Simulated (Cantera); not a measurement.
Feed: 1 mol TiO2, 1.2 mol CH4, 0.23 mol N2, at 2598 K and 100 Torr.

Equilibrium computed with Cantera from the NASA thermochemical tables; the gas is ideal and each condensed phase is pure. Candidate condensed phases: C, C6H6, C7H8, C8H18, H2O, Ti, TiC, TiN, TiO, TiO2, Ti2O3, Ti3O5, Ti4O7; 139 gas species. Mutual solubility and eutectic melting of coexisting phases are not modelled. TiN, TiO: taken at fixed stoichiometry. Condensed phases not in the tables: solid solutions among these carbides, nitrides and lower oxides. The numbers say what is thermodynamically allowed, not how fast it happens.

Base state: H2 0.568, CO 0.304, H 0.0786, N2 0.0363, Ti 0.00691, TiO 0.00572, H2O 0.000109, HCN 5.25e-5 (mole fractions); condensed: TiN(s) + TiO(l).

**Question.** What changes in the equilibrium state with this change: pressure from 100 Torr to 1880 Torr?

**Answer.** 
```csv
species,before,after
H2,0.568,0.627
CO,0.304,0.318
N2,0.0363,0.0343
H,0.0786,0.0191
TiO,0.00572,0.000305
Ti,0.00691,8.76e-5
HNC,6.85e-6,3.26e-5
HCN,5.25e-5,0.000250
"TiN(s), mol",0.173,0.201
"TiO(l), mol",0.777,0.798
```

**Question.** What changes in the equilibrium state with this change: N2 from 0.23 to 5.3 mol?

**Answer.** 
| species | before | after |
|---|---|---|
| N2 | 0.0363 | 0.572 |
| H2 | 0.568 | 0.238 |
| CO | 0.304 | 0.132 |
| H | 0.0786 | 0.0509 |
| TiO | 0.00572 | 0.00572 |
| TiO2 | 1.82e-5 | 7.21e-5 |
| Ti | 0.00691 | 0.00174 |
| TiN(s), mol | 0.173 | 0.187 |
| TiO(l), mol | 0.777 | 0.745 |
